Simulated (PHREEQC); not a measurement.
A made-up water analysis in mg/L, 25 °C, pH 5.81, pe -1.2:

```
constituent            mg/L
------------------  -------
Na                     7.18
K                     0.287
Ca                     12.2
Mg                    0.166
Cl                     15.5
S(6) as SO4            3.31
Alkalinity as HCO3     23.9
Li                   0.0113
Sr                    0.188
Si as SiO2           0.0234
N(-3) as NH4         0.0513
B                   0.00133
Ba                     2.75
```

Cl is adjusted to close the charge balance.
Valence states are taken as typed.

Equilibrium calculation in PHREEQC: ion-association model, wateq4f.dat.

Each row changes one thing in this solution. This is a speciation only: nothing precipitates in the calculation.

```
case                                               CO2 (mol/kgw)  CaSO4 (mol/kgw)  CaHCO3+ (mol/kgw)  BaSO4 (mol/kgw)  BaHCO3+ (mol/kgw)  NaSO4- (mol/kgw)  SI of Quartz (SiO2)
-------------------------------------------------  -------------  ---------------  -----------------  ---------------  -----------------  ----------------  -------------------
as made                                                  0.00131          1.42e-6            1.28e-6          2.33e-7            6.30e-8           4.35e-8                -2.43
Ba from 2.75 to 5.5 mg/L                                 0.00131          1.40e-6            1.28e-6          4.61e-7                  …                 …                -2.43
temperature from 25 to 90 °C at the same typed pH        0.00138          2.17e-6            1.98e-6                …            4.65e-7           5.80e-8                -3.21
pH from 5.81 to 6.81 at the same alkalinity             0.000130          1.42e-6            1.28e-6          2.33e-7            6.27e-8           4.35e-8                -2.43
```

**Question.** Complete the blanks.

**Answer.** 
- Ba from 2.75 to 5.5 mg/L, BaHCO3+ (mol/kgw): 1.26e-7
- Ba from 2.75 to 5.5 mg/L, NaSO4- (mol/kgw): 4.30e-8
- temperature from 25 to 90 °C at the same typed pH, BaSO4 (mol/kgw): 2.13e-7

Some of these states are supersaturated (in Barite, for instance). Away from 25 °C the constants follow the database's enthalpies or fits; those with neither stay at their 25 °C values.
